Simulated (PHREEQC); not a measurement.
PHREEQC input (ion-association model, phreeqc.dat):

```
SOLUTION 1
  temp 25
  units mmol/kgw
  pH 7 charge
END
USE solution 1
INCREMENTAL_REACTIONS true
KINETICS 1
  Quartz
    -formula SiO2
    -m0 2
    -parms 86 1
  -steps 100000 58000 93000 147000 233000 369000 580000 930000 1.47e+06 2.33e+06 3.69e+06 5.8e+06 9.3e+06 1.47e+07 2.33e+07 3.69e+07
  -cvode true
EQUILIBRIUM_PHASES 1
  O2(g) -0.68 10
SELECTED_OUTPUT 1
  -reset false
  -pH true
  -pe true
  -ionic_strength true
  -water true
  -kinetic_reactants Quartz
  -totals Si
  -molalities H+ H4SiO4 OH- O2 H3SiO4- H2SiO4-2
  -saturation_indices Quartz
PRINT
  -reset false
END
```

Selected output (columns that matter, 11 of 16 rows; time (s) added in front):

```
time (s)	pH	mu	Si	m_H+	m_H4SiO4	m_OH-	si_Quartz	k_Quartz	dk_Quartz
100000	6.9963	1.009e-07	3.4862e-07	1.009e-07	3.4811e-07	1.0039e-07	-2.4779	2	-3.4862e-07
251000	6.9946	1.0128e-07	8.7283e-07	1.0128e-07	8.7156e-07	1.0001e-07	-2.0793	2	-3.2255e-07
398000	6.9931	1.0165e-07	1.3807e-06	1.0165e-07	1.3787e-06	9.9648e-08	-1.8801	2	-5.0783e-07
631000	6.9906	1.0223e-07	2.1805e-06	1.0223e-07	2.1774e-06	9.9084e-08	-1.6817	2	-7.9988e-07
1.58e+06	6.981	1.045e-07	5.3753e-06	1.045e-07	5.3677e-06	9.6926e-08	-1.2898	2	-1.9406e-06
3.98e+06	6.9597	1.0976e-07	1.3019e-05	1.0976e-07	1.3002e-05	9.2284e-08	-0.9056	2	-4.6092e-06
6.31e+06	6.9422	1.1428e-07	1.9879e-05	1.1428e-07	1.9854e-05	8.864e-08	-0.7217	2	-6.8601e-06
1e+07	6.9194	1.2045e-07	2.9711e-05	1.2045e-07	2.9675e-05	8.4097e-08	-0.5472	2	-9.8322e-06
2.51e+07	6.8621	1.3744e-07	5.9421e-05	1.3744e-07	5.9358e-05	7.3706e-08	-0.2461	1.9999	-1.65e-05
6.31e+07	6.8129	1.5393e-07	9.1994e-05	1.5393e-07	9.1906e-05	6.5814e-08	-0.0562	1.9999	-1.4978e-05
1e+08	6.801	1.5819e-07	0.00010101	1.5819e-07	0.00010092	6.4042e-08	-0.0156	1.9999	-9.0154e-06
```
